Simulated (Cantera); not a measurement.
Cantera with NASA thermochemical tables; ideal gases at 1 bar, condensed phases pure. Values are per mole of reaction as written; species without (g) are pure solids or liquids, kept so even where they would boil at 1 bar.

**Question.** Between 723 and 1023 K, where is each reaction favourable under standard conditions?
- S + 2 K = K₂S
- K₂S + 2 H(g) = 2 K + H₂S(g)

**Answer.** 
- S + 2 K = K₂S: ΔG° is -333 kJ at 723 K and -309 kJ at 1023 K; it stays negative (K > 1). ΔH° is -385 kJ and ΔS° -74 J/K at 1023 K.
- K₂S + 2 H(g) = 2 K + H₂S(g): ΔG° is -74 kJ at 723 K and -67 kJ at 1023 K; it stays negative (K > 1). ΔH° is -99 kJ and ΔS° -30 J/K at 1023 K.
